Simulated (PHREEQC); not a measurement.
PHREEQC input (ion-association model, phreeqc.dat):

```
SOLUTION 1
  temp 20
  units mol/kgw
  pH 7 charge
  Cl 0.022
  Pb 0.011
  Br 0.0099
  K 0.0099
  S(6) 0.22
  Na 0.44
END
```

Output (species under 1e-10 mol/kgw left out):

```
Initial solution 1.

-----------------------------Solution composition------------------------------

	Elements           Molality       Moles

	Br                9.900e-03   9.900e-03
	Cl                2.200e-02   2.200e-02
	K                 9.900e-03   9.900e-03
	Na                4.400e-01   4.400e-01
	Pb                1.100e-02   1.100e-02
	S(6)              2.200e-01   2.200e-01

----------------------------Description of solution----------------------------

                                       pH  =   5.815      Charge balance
                                       pe  =   4.000
    Specific Conductance (µS/cm,  20°C)  = 25243
                        Density (g/cm³)  =   1.02948
                               Volume (L)  =   1.00584
                        Activity of water  =   0.989
                 Ionic strength (mol/kgw)  =   5.470e-01
                       Mass of water (kg)  =   1.000e+00
                 Total alkalinity (eq/kg)  =   3.419e-15
                       Temperature (°C)  =  20.00
                  Electrical balance (eq)  =  -6.083e-12
 Percent error, 100*(Cat-|An|)/(Cat+|An|)  =  -0.00
                               Iterations  =  10
                                  Total H  = 1.110124e+02
                                  Total O  = 5.638622e+01

----------------------------Distribution of species----------------------------

                                               Log       Log       Log    mole V
   Species          Molality    Activity  Molality  Activity     Gamma  cm³/mol

   H+              2.006e-06   1.530e-06    -5.698    -5.815    -0.118      0.00
   OH-             7.051e-09   4.425e-09    -8.152    -8.354    -0.202     -3.10
   H2O             5.551e+01   9.891e-01     1.744    -0.005     0.000     18.05
Br            9.900e-03
   Br-             9.729e-03   5.909e-03    -2.012    -2.229    -0.217     24.90
   PbBr+           1.704e-04   1.258e-04    -3.768    -3.900    -0.132     (0)
   PbBr2           3.329e-07   3.776e-07    -6.478    -6.423     0.055     (0)
Cl            2.200e-02
   Cl-             2.173e-02   1.404e-02    -1.663    -1.853    -0.190     18.53
   PbCl+           2.622e-04   1.935e-04    -3.581    -3.713    -0.132      8.00
   PbCl2           4.174e-06   4.734e-06    -5.379    -5.325     0.055     34.54
   PbCl3-          6.934e-08   5.117e-08    -7.159    -7.291    -0.132     65.94
   PbCl4-2         1.115e-09   3.306e-10    -8.953    -9.481    -0.528    103.03
K             9.900e-03
   K+              8.409e-03   5.377e-03    -2.075    -2.269    -0.194      9.42
   KSO4-           1.491e-03   1.027e-03    -2.827    -2.989    -0.162     34.60
Na            4.400e-01
   Na+             3.824e-01   2.750e-01    -0.417    -0.561    -0.143     -0.84
   NaSO4-          5.755e-02   3.963e-02    -1.240    -1.402    -0.162     20.42
Pb            1.100e-02
   PbSO4           5.782e-03   6.558e-03    -2.238    -2.183     0.055     (0)
   Pb(SO4)2-2      3.448e-03   1.022e-03    -2.462    -2.991    -0.528     (0)
   Pb+2            1.325e-03   3.927e-04    -2.878    -3.406    -0.528    -14.33
   PbCl+           2.622e-04   1.935e-04    -3.581    -3.713    -0.132      8.00
   PbBr+           1.704e-04   1.258e-04    -3.768    -3.900    -0.132     (0)
   PbOH+           6.707e-06   4.949e-06    -5.173    -5.305    -0.132     (0)
   PbCl2           4.174e-06   4.734e-06    -5.379    -5.325     0.055     34.54
   Pb2OH+3         6.711e-07   4.351e-08    -6.173    -7.361    -1.188     (0)
   PbBr2           3.329e-07   3.776e-07    -6.478    -6.423     0.055     (0)
   PbCl3-          6.934e-08   5.117e-08    -7.159    -7.291    -0.132     65.94
   PbCl4-2         1.115e-09   3.306e-10    -8.953    -9.481    -0.528    103.03
   Pb(OH)2         1.097e-09   1.244e-09    -8.960    -8.905     0.055     (0)
S(6)          2.200e-01
   SO4-2           1.483e-01   2.970e-02    -0.829    -1.527    -0.698     16.35
   NaSO4-          5.755e-02   3.963e-02    -1.240    -1.402    -0.162     20.42
   PbSO4           5.782e-03   6.558e-03    -2.238    -2.183     0.055     (0)
   Pb(SO4)2-2      3.448e-03   1.022e-03    -2.462    -2.991    -0.528     (0)
   KSO4-           1.491e-03   1.027e-03    -2.827    -2.989    -0.162     34.60
   HSO4-           5.381e-06   3.971e-06    -5.269    -5.401    -0.132     40.51

------------------------------Saturation indices-------------------------------

  Phase               SI** log IAP   log K(293 K,   1 atm)

  Anglesite         2.88     -4.93   -7.82  PbSO4
  H2(g)           -19.67    -22.76   -3.09  H2
  H2O(g)           -1.64     -0.00    1.63  H2O
  Halite           -3.98     -2.41    1.57  NaCl
  O2(g)           -45.66    -48.51   -2.85  O2
  Pb(OH)2          -0.11      8.21    8.32  Pb(OH)2
  Sylvite          -5.00     -4.12    0.87  KCl

**For a gas, SI = log10(fugacity). Fugacity = pressure * phi / 1 atm.
  For ideal gases, phi = 1.
```

This is a speciation only: nothing precipitates in the calculation. Saturation is exceeded, for instance for Anglesite; the values hold only as long as no solid forms. Rows of some solids may be left out of the saturation table. The pe isn't typed and stays at its default of 4, so the indices of metals, sulfur and redox gases mean little.
